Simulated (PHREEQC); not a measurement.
Part of a PHREEQC output (ion-association model, phreeqc.dat) (species under 1e-09 mol/kgw left out):

```
Initial solution 1.

-----------------------------Solution composition------------------------------

	Elements           Molality       Moles

	Cl                4.000e-01   4.000e-01
	K                 4.000e-01   4.000e-01
	Na                2.500e-01   2.500e-01
	S(6)              2.500e-01   2.500e-01

----------------------------Description of solution----------------------------

                                       pH  =   1.038      Charge balance
                                       pe  =   4.000
    Specific Conductance (µS/cm,  15°C)  = 66403
                        Density (g/cm³)  =   1.03983
                               Volume (L)  =   1.01924
                        Activity of water  =   0.977
                 Ionic strength (mol/kgw)  =   8.070e-01
                       Mass of water (kg)  =   1.000e+00
                 Total alkalinity (eq/kg)  =  -2.500e-01
                       Temperature (°C)  =  15.00
                  Electrical balance (eq)  =   9.745e-14
 Percent error, 100*(Cat-|An|)/(Cat+|An|)  =   0.00
                               Iterations  =   8
                                  Total H  = 1.112624e+02
                                  Total O  = 5.650622e+01

----------------------------Distribution of species----------------------------

                                               Log       Log       Log    mole V
   Species          Molality    Activity  Molality  Activity     Gamma  cm³/mol

   H+              1.219e-01   9.170e-02    -0.914    -1.038    -0.124      0.00
   H2O             5.551e+01   9.766e-01     1.744    -0.010     0.000     18.03
Cl            4.000e-01
   Cl-             4.000e-01   2.498e-01    -0.398    -0.602    -0.204     18.43
K             4.000e-01
   K+              3.727e-01   2.297e-01    -0.429    -0.639    -0.210      9.39
   KSO4-           2.729e-02   1.827e-02    -1.564    -1.738    -0.174     34.52
Na            2.500e-01
   Na+             2.339e-01   1.699e-01    -0.631    -0.770    -0.139     -0.93
   NaSO4-          1.615e-02   1.081e-02    -1.792    -1.966    -0.174     21.89
S(6)          2.500e-01
   HSO4-           1.281e-01   9.807e-02    -0.893    -1.008    -0.116     40.16
   SO4-2           7.848e-02   1.356e-02    -1.105    -1.868    -0.763     15.87
   KSO4-           2.729e-02   1.827e-02    -1.564    -1.738    -0.174     34.52
   NaSO4-          1.615e-02   1.081e-02    -1.792    -1.966    -0.174     21.89

------------------------------Saturation indices-------------------------------

  Phase               SI** log IAP   log K(288 K,   1 atm)

  H2(g)           -10.11    -13.18   -3.07  H2
  H2O(g)           -1.78     -0.01    1.77  H2O
  Halite           -2.93     -1.37    1.56  NaCl
  O2(g)           -66.57    -69.38   -2.81  O2
  Sylvite          -2.09     -1.24    0.85  KCl

**For a gas, SI = log10(fugacity). Fugacity = pressure * phi / 1 atm.
  For ideal gases, phi = 1.
```

Question: What share of the K does its main species hold, and what mean charge does dissolved K carry?

Answer: K+ holds 93 % of the K; over all its species the charge per K is 0.86.

No solid was allowed to form. Caution: at this ionic strength the ion-association model is outside its range; a Pitzer model would be the better tool where its parameters exist. Species that the database lacks are ignored. Rows of some solids may be left out of the saturation table. The pe isn't typed and stays at its default of 4, so the indices of metals, sulfur and redox gases mean little. Solids whose constants lack an enthalpy keep their 25 °C log K in the table.
